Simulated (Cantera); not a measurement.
Mixture: C₂H₄ : O₂ : N₂ = 1 : 2.73 : 10.3 (molar parts), equivalence ratio 1.1, at 315 Torr, adiabatic and at constant volume. Ignition delay is the time to a rise of 400 K.

Model: GRI-Mech 3.0 (53 species, 325 reactions), integrated in Cantera. GRI-Mech 3.0 was tuned for natural gas; its chemistry of ethylene as a main component is partial and can be far from experiment.

**Question.** What does this change do: constant pressure in place of constant volume?

**Answer.** 
```tsv
quantity	before	after
delay at 1050 K	25.9 ms	25.9 ms
delay at 1200 K	0.492 ms	0.508 ms
delay at 1350 K	0.137 ms	0.144 ms
delay at 1500 K	66.4 µs	70.6 µs
delay at 1650 K	39.0 µs	41.9 µs
apparent activation energy between 1575 and 1725 K	71 kJ/mol	70 kJ/mol
```
Where the delays flatten at high temperature, the 400 K rule measures the pace of heat release, not the induction time.

**Question.** What does this change do: 0.67 parts H2O added?

**Answer.** 
```csv
quantity,before,after
delay at 1050 K,25.9 ms,24.4 ms
delay at 1200 K,0.492 ms,0.459 ms
delay at 1350 K,0.137 ms,0.128 ms
delay at 1500 K,66.4 µs,63.0 µs
delay at 1650 K,39.0 µs,37.3 µs
apparent activation energy between 1575 and 1725 K,71 kJ/mol,70 kJ/mol
```
Where the delays flatten at high temperature, the 400 K rule measures the pace of heat release, not the induction time.
